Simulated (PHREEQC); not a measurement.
Part of a PHREEQC output (ion-association model, wateq4f.dat) (species under 1e-09 mol/kgw left out):

```
Initial solution 1.

-----------------------------Solution composition------------------------------

	Elements           Molality       Moles

	Cl                4.200e-02   4.200e-02
	Li                2.200e-03   2.200e-03
	Mn(2)             4.400e-03   4.400e-03
	S(6)              5.500e-03   5.500e-03

----------------------------Description of solution----------------------------

                                       pH  =   1.481      Charge balance
                                       pe  =   4.000
                        Activity of water  =   0.998
                 Ionic strength (mol/kgw)  =   5.478e-02
                       Mass of water (kg)  =   1.000e+00
                 Total alkalinity (eq/kg)  =  -4.200e-02
                       Temperature (°C)  =  20.00
                  Electrical balance (eq)  =   7.026e-17
 Percent error, 100*(Cat-|An|)/(Cat+|An|)  =   0.00
                               Iterations  =   9
                                  Total H  = 1.110544e+02
                                  Total O  = 5.552822e+01

----------------------------Distribution of species----------------------------

                                               Log       Log       Log    mole V
   Species          Molality    Activity  Molality  Activity     Gamma  cm³/mol

   H+              3.878e-02   3.301e-02    -1.411    -1.481    -0.070      0.00
   H2O             5.551e+01   9.984e-01     1.744    -0.001     0.000     18.05
Cl            4.200e-02
   Cl-             4.169e-02   3.369e-02    -1.380    -1.472    -0.092     (0)
   MnCl+           3.034e-04   2.491e-04    -3.518    -3.604    -0.086     (0)
   MnCl2           3.618e-06   3.664e-06    -5.442    -5.436     0.005     (0)
   MnCl3-          4.140e-08   3.400e-08    -7.383    -7.469    -0.086     (0)
Li            2.200e-03
   Li+             2.191e-03   1.818e-03    -2.659    -2.740    -0.081     (0)
   LiSO4-          8.799e-06   7.226e-06    -5.056    -5.141    -0.086     (0)
Mn(2)         4.400e-03
   Mn+2            3.830e-03   1.815e-03    -2.417    -2.741    -0.324     (0)
   MnCl+           3.034e-04   2.491e-04    -3.518    -3.604    -0.086     (0)
   MnSO4           2.633e-04   2.667e-04    -3.579    -3.574     0.005     (0)
   MnCl2           3.618e-06   3.664e-06    -5.442    -5.436     0.005     (0)
   MnCl3-          4.140e-08   3.400e-08    -7.383    -7.469    -0.086     (0)
S(6)          5.500e-03
   HSO4-           3.216e-03   2.626e-03    -2.493    -2.581    -0.088     (0)
   SO4-2           2.012e-03   9.104e-04    -2.696    -3.041    -0.344     (0)
   MnSO4           2.633e-04   2.667e-04    -3.579    -3.574     0.005     (0)
   LiSO4-          8.799e-06   7.226e-06    -5.056    -5.141    -0.086     (0)

------------------------------Saturation indices-------------------------------

  Phase               SI** log IAP   log K(293 K,   1 atm)

  Birnessite      -32.42     11.18   43.60  MnO2
  H2(g)           -10.96    -14.09   -3.13  H2
  H2O(g)           -1.64     -0.00    1.64  H2O
  Hausmannite     -50.66     11.62   62.29  Mn3O4
  Manganite       -19.64      5.70   25.34  MnOOH
  MnCl2:4H2O       -8.18     -5.69    2.49  MnCl2:4H2O
  MnSO4            -8.64     -5.78    2.86  MnSO4
  Nsutite         -31.38     11.18   42.56  MnO2
  O2(g)           -62.99    -65.84   -2.85  O2
  Pyrochroite     -14.98      0.22   15.20  Mn(OH)2
  Pyrolusite      -31.01     11.18   42.19  MnO2

**For a gas, SI = log10(fugacity). Fugacity = pressure * phi / 1 atm.
  For ideal gases, phi = 1.
```

Q: What share of the S does its main species hold, and what mean charge does dissolved S carry?

A: HSO4- holds 58 % of the S; over all its species the charge per S is -1.32.

No solid was allowed to form. Complexes and solids missing from the database can't appear. Rows of some solids may be left out of the saturation table. The pe isn't typed and stays at its default of 4, so the indices of metals, sulfur and redox gases mean little.
